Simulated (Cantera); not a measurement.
A perfectly stirred reactor is fed with CH4 : H2 : O2 : N2 = 1 : 0.039 : 3.42 : 12.9 (molar parts), equivalence ratio 0.59, at 4.93 atm; it is adiabatic with a 800 K inlet, and is followed from long to short residence time, starting on the burning branch (τ in s: 0.36, 0.12, 0.039, 0.013, 0.0044, 0.0015, 0.00048, 0.00016, 5.4e-05, 1.8e-05).

Computed with Cantera and GRI-Mech 3.0 (53 species, 325 reactions).

x: mole fraction; the columns are a selection and need not sum to one.

| τ (s) | T (K) | x CH4 | x H2 | x O2 | x H2O2 | x C2H4 | x CH2CO |
|---|---|---|---|---|---|---|---|
| 0.36 | 2044 | 4.24e-7 | 7.61e-5 | 0.0797 | 1.59e-7 | 3.02e-12 | 5.10e-12 |
| 0.12 | 2046 | 1.24e-6 | 8.03e-5 | 0.0801 | 1.62e-7 | 2.52e-11 | 2.24e-11 |
| 0.039 | 2045 | 3.59e-6 | 9.08e-5 | 0.0803 | 1.69e-7 | 2.06e-10 | 1.28e-10 |
| 0.013 | 2043 | ___ | ___ | 0.0804 | ___ | ___ | 7.53e-10 |
| 0.0044 | 2038 | 2.24e-5 | 0.000185 | 0.0806 | 2.23e-7 | 6.21e-9 | 3.77e-9 |
| 0.0015 | 2027 | 4.82e-5 | 0.000331 | 0.0808 | 3.00e-7 | 2.12e-8 | 1.52e-8 |
| 0.00048 | 2005 | 0.000105 | 0.000642 | 0.0815 | 4.43e-7 | 6.35e-8 | 5.69e-8 |
| 0.00016 | 1965 | ___ | ___ | 0.0831 | ___ | ___ | ___ |
| 5.4e-5 | 1891 | 0.000596 | 0.00213 | 0.0871 | 1.02e-6 | 6.76e-7 | 7.77e-7 |
| 1.8e-5 | 800 | 0.0576 | 0.00225 | 0.197 | <1e-12 | <1e-12 | <1e-12 |

What belongs in the gaps?


- 0.013, x CH4: 9.51e-6
- 0.013, x H2: 0.000118
- 0.013, x H2O2: 1.85e-7
- 0.013, x C2H4: 1.33e-9
- 0.00016, x CH4: 0.000232
- 0.00016, x H2: 0.00120
- 0.00016, x H2O2: 6.64e-7
- 0.00016, x C2H4: 1.80e-7
- 0.00016, x CH2CO: 1.93e-7
